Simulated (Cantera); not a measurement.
A freely propagating, adiabatic, planar premixed flame of C2H4 : O2 : N2 = 1 : 4.17 : 15.8 (molar parts), equivalence ratio 0.72, unburnt at 700 K and 4.20 bar; mixture-averaged transport, grid criteria slope 0.08 and curve 0.16, no radiation.

Cantera simulation using GRI-Mech 3.0 (53 species, 325 reactions); the numbers are that mechanism's predictions, not measurements. GRI-Mech 3.0 was tuned for natural gas; its chemistry of ethylene as a main component is partial and can be far from experiment. Burning velocities carry a grid error of a few per cent, more on coarse grids.

**Question.** How do the results move with these cheaper or finer settings: unity-Lewis-number transport; multicomponent transport; multicomponent+Soret transport; grid criteria slope 0.5, curve 1; grid criteria slope 0.25, curve 0.5; grid criteria slope 0.03, curve 0.06?

**Answer.** 
```csv
setting,laminar burning velocity,thermal thickness,peak x(H),peak x(CO),grid points
as above,189 cm/s,0.0762 mm,0.00345,0.0566,137
unity-Lewis-number transport,157 cm/s,0.0756 mm,0.00380,0.0511,125
multicomponent transport,190 cm/s,0.0768 mm,0.00347,0.0568,138
multicomponent+Soret transport,188 cm/s,0.0769 mm,0.00346,0.0566,137
"grid criteria slope 0.5, curve 1",215 cm/s,0.0893 mm,0.00366,0.0574,35
"grid criteria slope 0.25, curve 0.5",197 cm/s,0.0801 mm,0.00352,0.0570,60
"grid criteria slope 0.03, curve 0.06",185 cm/s,0.0748 mm,0.00339,0.0565,354
```
The base run took very roughly 5 core-seconds.
Unity Lewis numbers drop preferential diffusion, which matters most where H2 and H carry the flame; Soret adds thermal diffusion.
